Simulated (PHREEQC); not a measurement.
Part of a PHREEQC output (ion-association model, wateq4f.dat) (species under 1e-09 mol/kgw left out):

```
Initial solution 1.

-----------------------------Solution composition------------------------------

	Elements           Molality       Moles

	B                 1.200e-04   1.200e-04
	Cl                1.200e-02   1.200e-02
	Cu(2)             1.800e-03   1.800e-03
	F                 4.800e-04   4.800e-04
	K                 1.200e-02   1.200e-02
	N(5)              3.600e-03   3.600e-03

----------------------------Description of solution----------------------------

                                       pH  =   3.510      Charge balance
                                       pe  =   4.000
                        Activity of water  =   0.999
                 Ionic strength (mol/kgw)  =   1.767e-02
                       Mass of water (kg)  =   1.000e+00
                 Total alkalinity (eq/kg)  =  -4.800e-04
                       Temperature (°C)  =  24.00
                  Electrical balance (eq)  =   1.011e-13
 Percent error, 100*(Cat-|An|)/(Cat+|An|)  =   0.00
                               Iterations  =   8
                                  Total H  = 1.110133e+02
                                  Total O  = 5.551738e+01

----------------------------Distribution of species----------------------------

                                               Log       Log       Log    mole V
   Species          Molality    Activity  Molality  Activity     Gamma  cm³/mol

   H+              3.455e-04   3.089e-04    -3.462    -3.510    -0.049      0.00
   H2O             5.551e+01   9.995e-01     1.744    -0.000     0.000     18.06
B             1.200e-04
   H3BO3           1.198e-04   1.203e-04    -3.922    -3.920     0.002     (0)
   BF2(OH)2-       1.582e-07   1.375e-07    -6.801    -6.862    -0.061     (0)
   BF3OH-          1.615e-08   1.404e-08    -7.792    -7.853    -0.061     (0)
   BF(OH)3-        1.613e-08   1.402e-08    -7.792    -7.853    -0.061     (0)
   BF4-            6.024e-09   5.234e-09    -8.220    -8.281    -0.061     (0)
Cl            1.200e-02
   Cl-             1.197e-02   1.046e-02    -1.922    -1.980    -0.058     (0)
   CuCl+           3.288e-05   2.879e-05    -4.483    -4.541    -0.058     (0)
   CuCl2           1.593e-07   1.600e-07    -6.798    -6.796     0.002     (0)
Cu(2)         1.800e-03
   Cu+2            1.760e-03   1.074e-03    -2.754    -2.969    -0.215     (0)
   CuCl+           3.288e-05   2.879e-05    -4.483    -4.541    -0.058     (0)
   CuF+            6.532e-06   5.728e-06    -5.185    -5.242    -0.057     (0)
   CuCl2           1.593e-07   1.600e-07    -6.798    -6.796     0.002     (0)
   CuOH+           3.968e-08   3.475e-08    -7.401    -7.459    -0.058     (0)
F             4.800e-04
   F-              3.386e-04   2.958e-04    -3.470    -3.529    -0.059     (0)
   HF              1.340e-04   1.346e-04    -3.873    -3.871     0.002     (0)
   CuF+            6.532e-06   5.728e-06    -5.185    -5.242    -0.057     (0)
   HF2-            1.735e-07   1.515e-07    -6.761    -6.819    -0.059     (0)
   BF2(OH)2-       1.582e-07   1.375e-07    -6.801    -6.862    -0.061     (0)
   H2F2            4.874e-08   4.894e-08    -7.312    -7.310     0.002     (0)
   BF3OH-          1.615e-08   1.404e-08    -7.792    -7.853    -0.061     (0)
   BF(OH)3-        1.613e-08   1.402e-08    -7.792    -7.853    -0.061     (0)
   BF4-            6.024e-09   5.234e-09    -8.220    -8.281    -0.061     (0)
K             1.200e-02
   K+              1.200e-02   1.049e-02    -1.921    -1.979    -0.058     (0)
N(5)          3.600e-03
   NO3-            3.600e-03   3.137e-03    -2.444    -2.504    -0.060     (0)

------------------------------Saturation indices-------------------------------

  Phase               SI** log IAP   log K(297 K,   1 atm)

  Atacamite        -4.77      2.61    7.39  Cu2(OH)3Cl
  Cu(OH)2          -4.63      4.05    8.68  Cu(OH)2
  Cu2(OH)3NO3      -7.19      2.09    9.28  Cu2(OH)3NO3
  CuF2             -9.44    -10.03   -0.59  CuF2
  CuF2:2H2O        -5.49    -10.03   -4.54  CuF2:2H2O
  H2(g)           -15.02    -18.17   -3.15  H2
  H2O(g)           -1.54     -0.00    1.54  H2O
  Melanothallite  -10.69     -6.93    3.76  CuCl2
  O2(g)           -53.49    -56.37   -2.89  O2
  Tenorite         -3.61      4.05    7.66  CuO

**For a gas, SI = log10(fugacity). Fugacity = pressure * phi / 1 atm.
  For ideal gases, phi = 1.
```

**Question.** What share of the Cu does its main species hold, and what mean charge does dissolved Cu carry?

**Answer.** Cu+2 holds 98 % of the Cu; over all its species the charge per Cu is 1.98.

No solid was allowed to form. Species that the database lacks are ignored. Real BF4- forms and hydrolyses slowly; the run takes it at equilibrium. Rows of some solids may be left out of the saturation table. The pe isn't typed and stays at its default of 4, so the indices of metals, sulfur and redox gases mean little.
